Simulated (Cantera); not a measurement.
Reactions in the system Cl-H-Li-O

Standard-state values (1 bar) from the NASA 1993 polynomials, evaluated with Cantera. Values are per mole of reaction as written; species without (g) are pure solids or liquids, kept so even where they would boil at 1 bar.

4 H(g) + O₂(g) + 2 LiCl ⇌ 2 LiOH + 2 HCl(g)

```json
[
 {"T (K)": "300", "ΔH° (kJ)": "-1210.1", "ΔS° (J/K)": "-323.3", "ΔG° (kJ)": "-1113.1", "log10 K": "193.81", "condensed phases": "LiCl(s), LiOH(s)"},
 {"T (K)": "1525", "ΔH° (kJ)": "-1226.0", "ΔS° (J/K)": "-348.2", "ΔG° (kJ)": "-694.9", "log10 K": "23.80", "condensed phases": "LiCl(l), LiOH(l)"},
 {"T (K)": "1575", "ΔH° (kJ)": "-1225.7", "ΔS° (J/K)": "-348.1", "ΔG° (kJ)": "-677.5", "log10 K": "22.47", "condensed phases": "LiCl(l), LiOH(l)"},
 {"T (K)": "1625", "ΔH° (kJ)": "-1225.4", "ΔS° (J/K)": "-347.8", "ΔG° (kJ)": "-660.1", "log10 K": "21.22", "condensed phases": "LiCl(l), LiOH(l)"},
 {"T (K)": "1675", "ΔH° (kJ)": "-1225.0", "ΔS° (J/K)": "-347.6", "ΔG° (kJ)": "-642.7", "log10 K": "20.04", "condensed phases": "LiCl(l), LiOH(l)"},
 {"T (K)": "1725", "ΔH° (kJ)": "-1224.5", "ΔS° (J/K)": "-347.3", "ΔG° (kJ)": "-625.4", "log10 K": "18.94", "condensed phases": "LiCl(l), LiOH(l)"},
 {"T (K)": "1775", "ΔH° (kJ)": "-1224.0", "ΔS° (J/K)": "-347.1", "ΔG° (kJ)": "-608.0", "log10 K": "17.89", "condensed phases": "LiCl(l), LiOH(l)"},
 {"T (K)": "1825", "ΔH° (kJ)": "-1223.5", "ΔS° (J/K)": "-346.8", "ΔG° (kJ)": "-590.7", "log10 K": "16.91", "condensed phases": "LiCl(l), LiOH(l)"},
 {"T (K)": "1875", "ΔH° (kJ)": "-1222.9", "ΔS° (J/K)": "-346.4", "ΔG° (kJ)": "-573.3", "log10 K": "15.97", "condensed phases": "LiCl(l), LiOH(l)"},
 {"T (K)": "1925", "ΔH° (kJ)": "-1222.2", "ΔS° (J/K)": "-346.1", "ΔG° (kJ)": "-556.0", "log10 K": "15.09", "condensed phases": "LiCl(l), LiOH(l)"},
 {"T (K)": "1975", "ΔH° (kJ)": "-1221.5", "ΔS° (J/K)": "-345.7", "ΔG° (kJ)": "-538.7", "log10 K": "14.25", "condensed phases": "LiCl(l), LiOH(l)"}
]
```

H₂(g) + O₂(g) + 2 LiCl ⇌ 2 LiOH + 2 Cl(g)

```tsv
T (K)	ΔH° (kJ)	ΔS° (J/K)	ΔG° (kJ)	log10 K	condensed phases
300	89.2	-38.3	100.7	-17.53	LiCl(s), LiOH(s)
1525	116.0	-3.3	121.0	-4.15	LiCl(l), LiOH(l)
1575	117.6	-2.3	121.2	-4.02	LiCl(l), LiOH(l)
1625	119.2	-1.3	121.3	-3.90	LiCl(l), LiOH(l)
1675	120.7	-0.3	121.3	-3.78	LiCl(l), LiOH(l)
1725	122.4	0.6	121.3	-3.67	LiCl(l), LiOH(l)
1775	124.0	1.6	121.2	-3.57	LiCl(l), LiOH(l)
1825	125.7	2.5	121.1	-3.47	LiCl(l), LiOH(l)
1875	127.4	3.4	121.0	-3.37	LiCl(l), LiOH(l)
1925	129.1	4.3	120.8	-3.28	LiCl(l), LiOH(l)
1975	130.9	5.2	120.5	-3.19	LiCl(l), LiOH(l)
```
